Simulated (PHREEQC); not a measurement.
Part of a PHREEQC output (ion-association model, phreeqc.dat) (species under 1e-09 mol/kgw left out):

```
Initial solution 1.

-----------------------------Solution composition------------------------------

	Elements           Molality       Moles

	K                 9.600e-02   9.600e-02
	N(-3)             5.200e-03   5.200e-03
	S(6)              4.800e-02   4.800e-02

----------------------------Description of solution----------------------------

                                       pH  =  10.505      Charge balance
                                       pe  =   4.000
    Specific Conductance (µS/cm,  25°C)  = 9861
                        Density (g/cm³)  =   1.00363
                               Volume (L)  =   1.00481
                        Activity of water  =   0.998
                 Ionic strength (mol/kgw)  =   1.281e-01
                       Mass of water (kg)  =   1.000e+00
                 Total alkalinity (eq/kg)  =   5.200e-03
                       Temperature (°C)  =  25.00
                  Electrical balance (eq)  =   5.285e-13
 Percent error, 100*(Cat-|An|)/(Cat+|An|)  =   0.00
                               Iterations  =   6
                                  Total H  = 1.110289e+02
                                  Total O  = 5.569865e+01

----------------------------Distribution of species----------------------------

                                               Log       Log       Log    mole V
   Species          Molality    Activity  Molality  Activity     Gamma  cm³/mol

   OH-             4.346e-04   3.227e-04    -3.362    -3.491    -0.129     -3.66
   H2O             5.551e+01   9.976e-01     1.744    -0.001     0.000     18.07
K             9.600e-02
   K+              8.787e-02   6.553e-02    -1.056    -1.184    -0.127      9.27
   KSO4-           8.127e-03   6.285e-03    -2.090    -2.202    -0.112     34.41
N(-3)         5.200e-03
   NH3             4.765e-03   4.908e-03    -2.322    -2.309     0.013     24.42
   NH4+            3.729e-04   2.695e-04    -3.428    -3.569    -0.141     18.20
   NH4SO4-         6.172e-05   4.738e-05    -4.210    -4.324    -0.115     38.23
S(6)          4.800e-02
   SO4-2           3.981e-02   1.365e-02    -1.400    -1.865    -0.465     15.74
   KSO4-           8.127e-03   6.285e-03    -2.090    -2.202    -0.112     34.41
   NH4SO4-         6.172e-05   4.738e-05    -4.210    -4.324    -0.115     38.23

------------------------------Saturation indices-------------------------------

  Phase               SI** log IAP   log K(298 K,   1 atm)

  H2(g)           -29.06    -32.16   -3.10  H2
  H2O(g)           -1.50     -0.00    1.50  H2O
  NH3(g)           -4.11     -2.31    1.80  NH3
  O2(g)           -25.17    -28.06   -2.89  O2

**For a gas, SI = log10(fugacity). Fugacity = pressure * phi / 1 atm.
  For ideal gases, phi = 1.
```

Task: What share of the S does its main species hold, and what mean charge does dissolved S carry?

Result: SO4-2 holds 83 % of the S; over all its species the charge per S is -1.83.

This is a speciation only: nothing precipitates in the calculation. Species that the database lacks are ignored. Rows of some solids may be left out of the saturation table. The pe isn't typed and stays at its default of 4, so the indices of metals, sulfur and redox gases mean little.
